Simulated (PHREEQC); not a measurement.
0.43 g of hydrous ferric oxide (600 m²/g; 0.2 weak and 0.005 strong sites per Fe, Dzombak-Morel constants, diffuse double layer) in 1 kg of water with 0.05 mol/kgw of an inert sodium salt and 0.00017 mol/kgw ZnCl2 and 1.6e-05 mol/kgw MnCl2, at 25 °C; the pH is set by adding NaOH or the inert anion's acid. The system is closed to oxygen. No CO2 enters from the air. Precipitation was switched off in this run.

Base run: PHREEQC, ion-association model, wateq4f.dat. Each further column changes one thing. The table gives Zn sorbed (%).

```tsv
pH	base	no electrostatic term (-no_edl)	background salt from 0.05 to 0.005 mol/kgw	oxide from 0.43 to 2.1 g/kgw	0.001 mol/kgw NaAsO2 added
4	0.0	0.1	0.0	0.2	0.1
5.33	6.4	9.8	5.9	26.6	8.5
6.67	51.4	81.9	51.6	93.2	24.5
8	99.1	99.7	99.3	100.0	61.8
9.33	99.9	98.9	99.9	100.0	82.8
10.67	99.7	27.7	99.9	100.0	96.8
12	80.1	0.1	94.0	99.1	77.7
```

 In at least one series the solution becomes supersaturated in solids that the run did not let form, among them Pyrochroite, Zn(OH)2-a.
